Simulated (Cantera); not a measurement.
Cantera with NASA thermochemical tables; ideal gases at 1 bar, condensed phases pure. Values are per mole of reaction as written; species without (g) are pure solids or liquids, kept so even where they would boil at 1 bar.

3 Ba + O3(g) + 3 H2O(g) → 3 Ba(OH)2

```json
[
 {"T (K)": "350", "ΔH° (kJ)": "[?]", "ΔS° (J/K)": "[?]", "ΔG° (kJ)": "[?]", "log10 K": "[?]", "condensed phases": "Ba(s), Ba(OH)2(s)"},
 {"T (K)": "450", "ΔH° (kJ)": "[?]", "ΔS° (J/K)": "[?]", "ΔG° (kJ)": "[?]", "log10 K": "[?]", "condensed phases": "Ba(s), Ba(OH)2(s)"},
 {"T (K)": "550", "ΔH° (kJ)": "-2229.8", "ΔS° (J/K)": "-610.2", "ΔG° (kJ)": "-1894.2", "log10 K": "179.89", "condensed phases": "Ba(s), Ba(OH)2(s)"},
 {"T (K)": "650", "ΔH° (kJ)": "-2218.9", "ΔS° (J/K)": "-591.9", "ΔG° (kJ)": "-1834.1", "log10 K": "147.39", "condensed phases": "Ba(s), Ba(OH)2(s)"},
 {"T (K)": "750", "ΔH° (kJ)": "-2154.8", "ΔS° (J/K)": "-498.5", "ΔG° (kJ)": "-1781.0", "log10 K": "124.03", "condensed phases": "Ba(s), Ba(OH)2(l)"},
 {"T (K)": "850", "ΔH° (kJ)": "-2140.5", "ΔS° (J/K)": "-480.6", "ΔG° (kJ)": "-1732.0", "log10 K": "106.44", "condensed phases": "Ba(s), Ba(OH)2(l)"},
 {"T (K)": "950", "ΔH° (kJ)": "-2127.2", "ΔS° (J/K)": "-465.7", "ΔG° (kJ)": "-1684.7", "log10 K": "92.63", "condensed phases": "Ba(s), Ba(OH)2(l)"}
]
```

### Question
Some entries are withheld; supply them.

### Answer

- 350, ΔH° (kJ): -2250.7
- 350, ΔS° (J/K): -657.2
- 350, ΔG° (kJ): -2020.7
- 350, log10 K: 301.57
- 450, ΔH° (kJ): -2240.6
- 450, ΔS° (J/K): -631.8
- 450, ΔG° (kJ): -1956.3
- 450, log10 K: 227.07
